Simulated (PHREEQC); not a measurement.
0.89 mol of Quartz (SiO2) reacts with 1 kg of water at 25 °C by the database's rate law, with 9.5 m² per mol, salt factor 1. Oxygen is held at 0.21 atm. CO2 from the air is kept out. No other solid was allowed to form.

Equilibrium calculation in PHREEQC: ion-association model, phreeqc.dat.

**Question.** Predict SI of Quartz at time (s) = 1.00e7, 2.00e7.

**Answer.** 
| time (s) | SI of Quartz |
|---|---|
| 1.00e7 | -1.79 |
| 2.00e7 | -1.49 |
